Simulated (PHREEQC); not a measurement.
Predominance of Cu at 25 °C: total Cu 0.001 mol/kgw, in an inert sodium salt; pH is set by adding NaOH or an inert acid, and the ionic strength runs from 0.10 to 0.25 mol/kgw over the map. No CO2 enters from the air. The second axis is pe, inside the stability field of water, with full redox equilibrium. Only these solids could form: Tenorite, CuMetal, Cuprite.  Each point names the form that holds most of the Cu.

All values are PHREEQC results (ion-association model, wateq4f.dat), not measurements.

Question: Which form predominates at each of these points? (1) pH 12, pe 3.5 (Eh 0.21 V); (2) pH 12, pe -2.5 (Eh -0.15 V); (3) pH 13, pe 0.5 (Eh 0.03 V); (4) pH 3, pe 11 (Eh 0.65 V); (5) pH 12, pe -10 (Eh -0.59 V); (6) pH 7, pe -4 (Eh -0.24 V); (7) pH 6, pe 3.5 (Eh 0.21 V).

Answer: (1) Tenorite (solid); (2) Cuprite (solid); (3) Tenorite (solid); (4) Cu+2; (5) CuMetal (solid); (6) CuMetal (solid); (7) Cuprite (solid).

Phases and species missing from the database can't appear, and slow reactions may keep a real system off this map.
